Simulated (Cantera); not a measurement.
Charge: 1 mol CF4, 0.12 mol H2, equilibrated at 3225 °C and 390 Torr.

Equilibrium computed with Cantera from the NASA thermochemical tables; the gas is ideal and each condensed phase is pure. Candidate condensed phases: C, C6H6, C7H8, C8H18; 95 gas species. Equilibrium is a limit: real reactors are often held back by kinetics, nucleation or transport.

Base state: F 0.690, CF 0.116, CF2 0.109, HF 0.0646, C3 0.0123, C 0.00342, C2 0.00228, H 0.000837 (mole fractions); condensed: gas only.

Question: What changes in the equilibrium state with this change: CF4 replaced by CHF3?

Answer: 
| species | before | after |
|---|---|---|
| HF | 0.0646 | 0.395 |
| F | 0.690 | 0.381 |
| CF | 0.116 | 0.100 |
| CF2 | 0.109 | 0.0520 |
| C3 | 0.0123 | 0.0469 |
| C2H2 (acetylene) | 8.27e-8 | 2.48e-5 |
| H2 | 1.05e-6 | 0.000129 |
| C2H | 2.06e-5 | 0.000558 |
| C2HF | 9.48e-6 | 0.000142 |
| H | 0.000837 | 0.00927 |
